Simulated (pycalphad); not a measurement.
All values are pycalphad results on the COST 507 light-alloy database (1999) (1 atm), not direct measurements. The data set is of 1999 and partly superseded. Phase fractions are per mole of atoms. Diffusion is slow at the low end, where real alloys seldom reach equilibrium.

### Question
Give the equilibrium state of B-45N (at.%) at 502 °C.

### Answer
BN_HP4, fraction 0.900, with 50.0 N at.%; β-boron, fraction 0.100, with no N at.%.

### Question
Give the equilibrium state of B-45N (at.%) at 2977 °C.

### Answer
```
T = 3250.00 K, P = 101325 Pa, N = 1 mol of atoms
G = -253204 J/mol, H = 96517 J/mol, S = 107.61 J/(mol K)  (SER reference)
chemical potentials (J/mol): B -143301, N -387530
phase             fraction       x(B)       x(N)
LIQUID              0.5470     0.9999   0.000144
GAS                 0.4530     0.0069     0.9931
```

Database names, with the compositions (at.%) that they take in these runs: BN_HP4: B 50 N 50. An entry "none" or "no" means that the model of the phase leaves that element out.
